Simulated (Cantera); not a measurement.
Charge: 1 mol SiCl4, 0.14 mol CH4, a varied amount of H2, at 10.0 Torr.

These are equilibrium values from Cantera (NASA tables, ideal gas, pure condensed phases), not measurements of a reactor. Candidate condensed phases: C, C6H6, C7H8, C8H18, Si, SiC; 109 gas species. Mutual solubility and eutectic melting of coexisting phases are not modelled. The tables' values for SiCl3 are old estimates. The numbers say what is thermodynamically allowed, not how fast it happens.

Stable condensed phases, one row left out:

```
T in °C \ n(H2) in mol
          21  29  41  59  83 120 170 240 340 480 680 960
   1975    A   A   A   B   B   B   B   B   B   B   B   B
   1900    A   A   A   A   A   A   B   B   B   B   B   B
   1825    A   A   A   A   A   A   A   A   B   B   B   B
   1750    A   C   C   C   C   A   A   A   A   A   A   B
   1675    C   C   C   C   C   C   C   C   C   A   A   A
   1600    C   C   C   C   C   C   C   C   C   C   C   C
   1450    A   C   C   C   C   C   C   C   C   C   C   C
   1375    A   C   C   C   C   C   C   C   C   C   C   C
```

A: SiC; B: gas only; C: Si + SiC.

Question: Give the row for 1525 °C.

Answer: 21: Si + SiC; 29: Si + SiC; 41: Si + SiC; 59: Si + SiC; 83: Si + SiC; 120: Si + SiC; 170: Si + SiC; 240: Si + SiC; 340: Si + SiC; 480: Si + SiC; 680: Si + SiC; 960: Si + SiC.
